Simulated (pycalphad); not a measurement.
Invariant reactions of B-N

All values are pycalphad results on the COST 507 light-alloy database (1999) (1 atm), not direct measurements. The database dates from 1999; later assessments differ in places, in temperatures and in the compounds included. Kinetics are ignored, which matters at the lower temperatures.

```json
[
 {"type": "eutectic", "reaction on cooling": "LIQUID → BETA_RHOMBO_B + BN_HP4", "T (°C)": "2074.8", "N in phase 1 (at.%)": "none", "N in phase 2 (at.%)": "<0.01", "N in phase 3 (at.%)": "50.0"}
]
```

Phases 1 to 3 are ordered by rising N content. The map covers 227 °C to 3427 °C; reactions that its mapper missed or could not classify are not listed.

Database names, with the compositions (at.%) that they take in these runs: BN_HP4: B 50 N 50. BETA_RHOMBO_B is β-boron. An entry "none" or "no" means that the model of the phase leaves that element out.
